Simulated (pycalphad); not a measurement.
**Effect of Cu content in Mg-Si-Cu**

All values are pycalphad results on the COST 507 light-alloy database (1999) (1 atm), not direct measurements. The data set is of 1999 and partly superseded. Phase fractions are per mole of atoms.

```
alloy                    liquidus (K)  first solid  solidus (K)                      phases at 650 K
-----------------------  ------------  -----------  -----------  -----------------------------------
Mg-0.29Si-1.74Cu (at.%)           906       HCP_A3          752  HCP_A3 0.94, CUMG2 0.05, MG2SI 0.01
Mg-0.29Si-2.32Cu (at.%)           902       HCP_A3          752  HCP_A3 0.92, CUMG2 0.07, MG2SI 0.01
Mg-0.29Si-3.48Cu (at.%)           [?]       HCP_A3          752                                  [?]
Mg-0.29Si-4.64Cu (at.%)           882       HCP_A3          752  HCP_A3 0.85, CUMG2 0.14, MG2SI 0.01
Mg-0.29Si-6.96Cu (at.%)           860       HCP_A3          752  HCP_A3 0.78, CUMG2 0.21, MG2SI 0.01
Mg-0.29Si-9.28Cu (at.%)           837       HCP_A3          752  HCP_A3 0.71, CUMG2 0.28, MG2SI 0.01
```

### Question
Fill in the missing entries.

### Answer

- Mg-0.29Si-3.48Cu (at.%), liquidus (K): 892
- Mg-0.29Si-3.48Cu (at.%), phases at 650 K: HCP_A3 0.89, CUMG2 0.10, MG2SI 0.01

Database names, with the compositions (at.%) that they take in these runs: MG2SI: Mg 67 Si 33; CUMG2: Mg 67 Cu 33. HCP_A3 is hcp.
